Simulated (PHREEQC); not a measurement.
0.046 g of hydrous ferric oxide (600 m²/g; 0.2 weak and 0.005 strong sites per Fe, Dzombak-Morel constants, diffuse double layer) in 1 kg of water with 0.1 mol/kgw of an inert sodium salt and 5.2e-05 mol/kgw NiCl2, at 25 °C; the pH is set by adding NaOH or the inert anion's acid. Oxygen is held at 0.21 atm. The system is closed to CO2. Nothing may precipitate in this run.

Base run: PHREEQC, ion-association model, wateq4f.dat. Each further column changes one thing. The table gives surface charge σ (C/m²).

```tsv
pH	base	background salt from 0.1 to 0.01 mol/kgw	oxide from 0.046 to 0.23 g/kgw	0.00016 mol/kgw NaAsO2 added
3	0.363	0.325	0.363	0.270
3.67	0.342	0.256	0.342	0.201
5	0.215	0.114	0.215	0.093
5.67	0.142	0.067	0.142	0.059
6.33	0.088	0.038	0.087	0.036
7.67	0.034	0.014	0.022	0.023
8.33	0.025	0.010	-0.001	0.029
9	0.015	0.006	-0.025	0.029
10.33	-0.016	-0.006	-0.102	-0.012
11	-0.048	-0.020	-0.162	-0.048
```

In at least one series the solution becomes supersaturated in solids that the run did not let form, among them Ni(OH)2. The oxide is taken as insoluble; below pH 4 it would dissolve.
